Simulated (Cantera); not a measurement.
Cantera with NASA thermochemical tables; ideal gases at 1 bar, condensed phases pure. Values are per mole of reaction as written; species without (g) are pure solids or liquids, kept so even where they would boil at 1 bar.

8 Cr + 6 NO2(g) → 4 Cr2O3 + 3 N2(g), with ΔH° = -4745.2 kJ and ΔS° = -734.9 J/K at 300 K.

### Question
How far is the shortcut ΔG° ≈ ΔH°(300 K) − T·ΔS°(300 K) from the full temperature-dependent value at 648, 698, 748, 798, 848, 898, 948, 998 K?

### Answer
```
T (K)  shortcut (kJ)  full (kJ)  difference (kJ)  difference in log10 K
-----  -------------  ---------  ---------------  ---------------------
648          -4269.0    -4285.6             16.7                  -1.34
698          -4232.2    -4252.8             20.5                  -1.54
748          -4195.5    -4220.1             24.6                  -1.72
798          -4158.8    -4187.7             28.9                  -1.89
848          -4122.0    -4155.4             33.4                  -2.06
898          -4085.3    -4123.2             38.0                  -2.21
948          -4048.5    -4091.2             42.7                  -2.35
998          -4011.8    -4059.3             47.5                  -2.49
```
The shortcut ignores the heat-capacity change of the reaction.
